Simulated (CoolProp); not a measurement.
A single-stage vapour-compression cycle with the fluid: evaporating at 303.15 K (dew point), condensing at 344.15 K (bubble point), superheat 5 K, subcooling 8 K, compressor efficiency 0.65, no pressure losses. The same conditions are run with several fluids, on thermodynamics alone (safety and materials aside).

Computed with CoolProp (reference Helmholtz-energy equation of state of each fluid (acetone: Lemmon 2006; R21: Platzer 1990; methanol: de Reuck 1993; tetrahydrofuran: Fiedler 2023; n-perfluorohexane: Gao 2022; 1,2-dichloroethane: Thol 2015)). The equations of Platzer and Polt are older, rougher fits.

```json
[
 {"fluid": "acetone", "cooling COP": "4.46", "pressure ratio": "4.33", "discharge temperature (K)": "383.5", "refrigerating effect (kJ/kg)": "463", "volumetric capacity (kJ/m³)": "410"},
 {"fluid": "R21", "cooling COP": "4.35", "pressure ratio": "3.21", "discharge temperature (K)": "384.7", "refrigerating effect (kJ/kg)": "195", "volumetric capacity (kJ/m³)": "(withheld)"},
 {"fluid": "methanol", "cooling COP": "4.35", "pressure ratio": "5.94", "discharge temperature (K)": "461.4", "refrigerating effect (kJ/kg)": "1090", "volumetric capacity (kJ/m³)": "(withheld)"},
 {"fluid": "tetrahydrofuran", "cooling COP": "4.49", "pressure ratio": "4.44", "discharge temperature (K)": "(withheld)", "refrigerating effect (kJ/kg)": "(withheld)", "volumetric capacity (kJ/m³)": "296"},
 {"fluid": "n-perfluorohexane", "cooling COP": "(withheld)", "pressure ratio": "4.35", "discharge temperature (K)": "344.2", "refrigerating effect (kJ/kg)": "60.3", "volumetric capacity (kJ/m³)": "298"},
 {"fluid": "1,2-dichloroethane", "cooling COP": "(withheld)", "pressure ratio": "5.07", "discharge temperature (K)": "388.7", "refrigerating effect (kJ/kg)": "313", "volumetric capacity (kJ/m³)": "161"}
]
```

### Question
Complete the blanks.

### Answer

- R21, volumetric capacity (kJ/m³): 1790
- methanol, volumetric capacity (kJ/m³): 304
- tetrahydrofuran, discharge temperature (K): 378.9
- tetrahydrofuran, refrigerating effect (kJ/kg): 388
- n-perfluorohexane, cooling COP: 3.85
- 1,2-dichloroethane, cooling COP: 4.51

The compression ends wet for: n-perfluorohexane.
